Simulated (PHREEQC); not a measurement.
PHREEQC input (ion-association model, wateq4f.dat):

```
SOLUTION 1
  temp 20
  units mol/kgw
  pH 7 charge
  S(6) 0.0078
  N(5) 0.00075
  K 0.00075
  B 0.045
END
```

Output (species under 1e-08 mol/kgw left out):

```
Initial solution 1.

-----------------------------Solution composition------------------------------

	Elements           Molality       Moles

	B                 4.500e-02   4.500e-02
	K                 7.500e-04   7.500e-04
	N(5)              7.500e-04   7.500e-04
	S(6)              7.800e-03   7.800e-03

----------------------------Description of solution----------------------------

                                       pH  =   1.952      Charge balance
                                       pe  =   4.000
                        Activity of water  =   0.999
                 Ionic strength (mol/kgw)  =   1.790e-02
                       Mass of water (kg)  =   1.000e+00
                 Total alkalinity (eq/kg)  =  -1.560e-02
                       Temperature (°C)  =  20.00
                  Electrical balance (eq)  =   2.761e-11
 Percent error, 100*(Cat-|An|)/(Cat+|An|)  =   0.00
                               Iterations  =   9
                                  Total H  = 1.111630e+02
                                  Total O  = 5.567467e+01

----------------------------Distribution of species----------------------------

                                               Log       Log       Log    mole V
   Species          Molality    Activity  Molality  Activity     Gamma  cm³/mol

   H+              1.249e-02   1.117e-02    -1.903    -1.952    -0.049      0.00
   H2O             5.551e+01   9.989e-01     1.744    -0.000     0.000     18.05
B             4.500e-02
   H3BO3           4.500e-02   4.519e-02    -1.347    -1.345     0.002     (0)
K             7.500e-04
   K+              7.368e-04   6.441e-04    -3.133    -3.191    -0.058     (0)
   KSO4-           1.315e-05   1.160e-05    -4.881    -4.936    -0.055     (0)
N(5)          7.500e-04
   NO3-            7.500e-04   6.535e-04    -3.125    -3.185    -0.060     (0)
S(6)          7.800e-03
   SO4-2           4.675e-03   2.800e-03    -2.330    -2.553    -0.223     (0)
   HSO4-           3.112e-03   2.732e-03    -2.507    -2.564    -0.057     (0)
   KSO4-           1.315e-05   1.160e-05    -4.881    -4.936    -0.055     (0)

------------------------------Saturation indices-------------------------------

  Phase               SI** log IAP   log K(293 K,   1 atm)

  H2(g)           -11.90    -15.03   -3.13  H2
  H2O(g)           -1.64     -0.00    1.64  H2O
  O2(g)           -61.10    -63.96   -2.85  O2

**For a gas, SI = log10(fugacity). Fugacity = pressure * phi / 1 atm.
  For ideal gases, phi = 1.
```

No solid was allowed to form. Complexes and solids missing from the database can't appear. Rows of some solids may be left out of the saturation table. The pe isn't typed and stays at its default of 4, so the indices of metals, sulfur and redox gases mean little.
